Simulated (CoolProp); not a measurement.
A single-stage vapour-compression cycle with R1234ze(Z): evaporating at 301.15 K (dew point), condensing at 358.15 K (bubble point), superheat 2 K, subcooling 0 K, compressor efficiency 0.7, no pressure losses. Each further row changes one setting.

Model: reference Helmholtz-energy equation of state, Akasaka 2019, in CoolProp.

```csv
case,cooling COP,pressure ratio,discharge temperature (K),refrigerating effect (kJ/kg),volumetric capacity (kJ/m³)
as stated,2.71,4.91,370.1,127,1230
evaporating temperature 306.15 K,[?],[?],368.8,131,[?]
condensing temperature 353.15 K,[?],4.37,364.8,135,1300
subcooling 5 K,2.87,4.91,370.1,135,1300
superheat 12 K,[?],4.91,380.1,136,1260
compressor efficiency 0.6,2.32,4.91,376.9,127,1230
```

Question: Complete the blanks.

Answer: 
- evaporating temperature 306.15 K, cooling COP: 3.10
- evaporating temperature 306.15 K, pressure ratio: 4.16
- evaporating temperature 306.15 K, volumetric capacity (kJ/m³): 1480
- condensing temperature 353.15 K, cooling COP: 3.09
- superheat 12 K, cooling COP: 2.77
